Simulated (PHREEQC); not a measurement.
PHREEQC input (ion-association model, phreeqc.dat):

```
SOLUTION 1
  temp 20
  units mmol/kgw
  pH 2.55
  pe 12.7
  Na 2.93
  K 1.09
  Ca 2.43
  Mg 0.667
  Cl 1.29
  S(6) 7.24
  Zn 0.0673
  Br 0.0309
  B 0.0071
  Cu(2) 0.0175
END
```

Output (species under 1e-08 mol/kgw left out):

```
Initial solution 1.

-----------------------------Solution composition------------------------------

	Elements           Molality       Moles

	B                 7.100e-06   7.100e-06
	Br                3.090e-05   3.090e-05
	Ca                2.430e-03   2.430e-03
	Cl                1.290e-03   1.290e-03
	Cu(2)             1.750e-05   1.750e-05
	K                 1.090e-03   1.090e-03
	Mg                6.670e-04   6.670e-04
	Na                2.930e-03   2.930e-03
	S(6)              7.240e-03   7.240e-03
	Zn                6.730e-05   6.730e-05

----------------------------Description of solution----------------------------

                                       pH  =   2.550
                                       pe  =  12.700
    Specific Conductance (µS/cm,  20°C)  = 2041
                        Density (g/cm³)  =   0.99907
                               Volume (L)  =   1.00191
                        Activity of water  =   1.000
                 Ionic strength (mol/kgw)  =   2.039e-02
                       Mass of water (kg)  =   1.000e+00
                 Total alkalinity (eq/kg)  =  -4.080e-03
                       Temperature (°C)  =  20.00
                  Electrical balance (eq)  =  -1.337e-03
 Percent error, 100*(Cat-|An|)/(Cat+|An|)  =  -5.33
                               Iterations  =   4
                                  Total H  = 1.110165e+02
                                  Total O  = 5.553520e+01

----------------------------Distribution of species----------------------------

                                               Log       Log       Log    mole V
   Species          Molality    Activity  Molality  Activity     Gamma  cm³/mol

   H+              3.168e-03   2.818e-03    -2.499    -2.550    -0.051      0.00
   H2O             5.551e+01   9.997e-01     1.744    -0.000     0.000     18.05
B             7.100e-06
   H3BO3           7.100e-06   7.133e-06    -5.149    -5.147     0.002     38.83
Br            3.090e-05
   Br-             3.090e-05   2.671e-05    -4.510    -4.573    -0.063     24.40
Ca            2.430e-03
   Ca+2            1.834e-03   1.078e-03    -2.737    -2.967    -0.231    -17.89
   CaSO4           5.844e-04   5.872e-04    -3.233    -3.231     0.002      7.30
   CaHSO4+         1.166e-05   1.016e-05    -4.933    -4.993    -0.060     (0)
Cl            1.290e-03
   Cl-             1.290e-03   1.120e-03    -2.889    -2.951    -0.061     18.01
   ZnCl+           7.566e-08   6.577e-08    -7.121    -7.182    -0.061    -19.17
   CuCl+           2.050e-08   1.782e-08    -7.688    -7.749    -0.061      2.13
Cu(2)         1.750e-05
   Cu+2            1.275e-05   7.582e-06    -4.895    -5.120    -0.226    -26.27
   CuSO4           4.734e-06   4.756e-06    -5.325    -5.323     0.002     12.42
   CuCl+           2.050e-08   1.782e-08    -7.688    -7.749    -0.061      2.13
K             1.090e-03
   K+              1.068e-03   9.267e-04    -2.971    -3.033    -0.062      8.93
   KSO4-           2.165e-05   1.896e-05    -4.664    -4.722    -0.058     34.06
Mg            6.670e-04
   Mg+2            4.808e-04   2.859e-04    -3.318    -3.544    -0.226    -21.33
   MgSO4           1.862e-04   1.871e-04    -3.730    -3.728     0.002      5.63
Na            2.930e-03
   Na+             2.886e-03   2.519e-03    -2.540    -2.599    -0.059     -1.60
   NaSO4-          4.442e-05   3.890e-05    -4.352    -4.410    -0.058     14.82
S(6)          7.240e-03
   SO4-2           5.466e-03   3.182e-03    -2.262    -2.497    -0.235     14.20
   HSO4-           8.999e-04   7.836e-04    -3.046    -3.106    -0.060     40.01
   CaSO4           5.844e-04   5.872e-04    -3.233    -3.231     0.002      7.30
   MgSO4           1.862e-04   1.871e-04    -3.730    -3.728     0.002      5.63
   NaSO4-          4.442e-05   3.890e-05    -4.352    -4.410    -0.058     14.82
   KSO4-           2.165e-05   1.896e-05    -4.664    -4.722    -0.058     34.06
   ZnSO4           1.949e-05   1.959e-05    -4.710    -4.708     0.002     22.58
   CaHSO4+         1.166e-05   1.016e-05    -4.933    -4.993    -0.060     (0)
   CuSO4           4.734e-06   4.756e-06    -5.325    -5.323     0.002     12.42
   Zn(SO4)2-2      9.164e-07   5.268e-07    -6.038    -6.278    -0.240    -17.09
Zn            6.730e-05
   Zn+2            4.681e-05   2.731e-05    -4.330    -4.564    -0.234    -24.70
   ZnSO4           1.949e-05   1.959e-05    -4.710    -4.708     0.002     22.58
   Zn(SO4)2-2      9.164e-07   5.268e-07    -6.038    -6.278    -0.240    -17.09
   ZnCl+           7.566e-08   6.577e-08    -7.121    -7.182    -0.061    -19.17

------------------------------Saturation indices-------------------------------

  Phase               SI** log IAP   log K(293 K,   1 atm)

  Gypsum           -0.88     -5.46   -4.58  CaSO4:2H2O
  H2(g)           -30.54    -33.63   -3.09  H2
  H2O(g)           -1.63     -0.00    1.63  H2O
  Halite           -7.12     -5.55    1.57  NaCl
  O2(g)           -23.91    -26.77   -2.85  O2
  Sylvite          -6.86     -5.98    0.87  KCl
  Zn(OH)2(e)      -10.96      0.54   11.50  Zn(OH)2

**For a gas, SI = log10(fugacity). Fugacity = pressure * phi / 1 atm.
  For ideal gases, phi = 1.
```

This is a speciation only: nothing precipitates in the calculation. Rows of some solids may be left out of the saturation table.
